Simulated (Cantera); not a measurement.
Feed: 1 mol CHF3, 0.21 mol F2, 0.085 mol H2, at 1152 °C and 24.0 Torr.

These are equilibrium values from Cantera (NASA tables, ideal gas, pure condensed phases), not measurements of a reactor. Candidate condensed phases: C, C6H6, C7H8, C8H18; 95 gas species. Gases not in the tables: C2F6 and larger saturated fluorocarbons. Kinetics and transport are ignored.

Base state: HF 0.675, CF4 0.325, CF2 4.18e-5, CF3 1.22e-5 (mole fractions); condensed: C(graphite).

### Question
What changes in the equilibrium state with this change: temperature from 1152 °C to 1652 °C?

### Answer
```tsv
species	before	after
HF	0.675	0.666
CF4	0.325	0.309
CF2	4.18e-5	0.0181
CF	<1e-9	1.67e-5
F	5.17e-6	0.00530
CF3	1.22e-5	0.00168
C(graphite), mol	0.437	0.423
```
